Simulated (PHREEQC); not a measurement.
PHREEQC input (ion-association model, wateq4f.dat):

```
SOLUTION_SPECIES
  PO4-3 + 3H+ = H3PO4  # constants of phreeqc.dat
    -log_k 21.721
    -delta_h -10.1 kJ
SOLUTION 1
  temp 25
  units mol/kgw
  pH 7 charge
  P 0.0008
  S(6) 0.000195
END
```

Output:

```
Initial solution 1.

-----------------------------Solution composition------------------------------

	Elements           Molality       Moles

	P                 8.000e-04   8.000e-04
	S(6)              1.950e-04   1.950e-04

----------------------------Description of solution----------------------------

                                       pH  =   2.986      Charge balance
                                       pe  =   4.000
                        Activity of water  =   1.000
                 Ionic strength (mol/kgw)  =   1.251e-03
                       Mass of water (kg)  =   1.000e+00
                 Total alkalinity (eq/kg)  =  -1.190e-03
                       Temperature (°C)  =  25.00
                  Electrical balance (eq)  =  -1.279e-15
 Percent error, 100*(Cat-|An|)/(Cat+|An|)  =  -0.00
                               Iterations  =   8
                                  Total H  = 1.110152e+02
                                  Total O  = 5.551020e+01

----------------------------Distribution of species----------------------------

                                               Log       Log       Log    mole V
   Species          Molality    Activity  Molality  Activity     Gamma  cm³/mol

   H+              1.072e-03   1.032e-03    -2.970    -2.986    -0.016      0.00
   OH-             1.009e-11   9.695e-12   -10.996   -11.013    -0.017     (0)
   H2O             5.551e+01   1.000e+00     1.744    -0.000     0.000     18.07
H(0)          1.509e-17
   H2              7.545e-18   7.547e-18   -17.122   -17.122     0.000     (0)
O(0)          0.000e+00
   O2              0.000e+00   0.000e+00   -58.136   -58.136     0.000     (0)
P             8.000e-04
   H2PO4-          6.979e-04   6.712e-04    -3.156    -3.173    -0.017     (0)
   H3PO4           1.020e-04   1.020e-04    -3.991    -3.991     0.000     (0)
   HPO4-2          4.722e-08   4.036e-08    -7.326    -7.394    -0.068     (0)
   PO4-3           2.509e-17   1.762e-17   -16.600   -16.754    -0.153     (0)
S(6)          1.950e-04
   SO4-2           1.790e-04   1.530e-04    -3.747    -3.815    -0.068     (0)
   HSO4-           1.598e-05   1.536e-05    -4.797    -4.814    -0.017     (0)

------------------------------Saturation indices-------------------------------

  Phase               SI** log IAP   log K(298 K,   1 atm)

  H2(g)           -13.97    -17.12   -3.15  H2
  H2O(g)           -1.51     -0.00    1.51  H2O
  O2(g)           -55.24    -58.14   -2.89  O2

**For a gas, SI = log10(fugacity). Fugacity = pressure * phi / 1 atm.
  For ideal gases, phi = 1.
```

No solid was allowed to form. H3PO4, which wateq4f.dat lacks, is added to it with the constant of phreeqc.dat. Rows of some solids may be left out of the saturation table. The pe isn't typed and stays at its default of 4, so the indices of metals, sulfur and redox gases mean little.
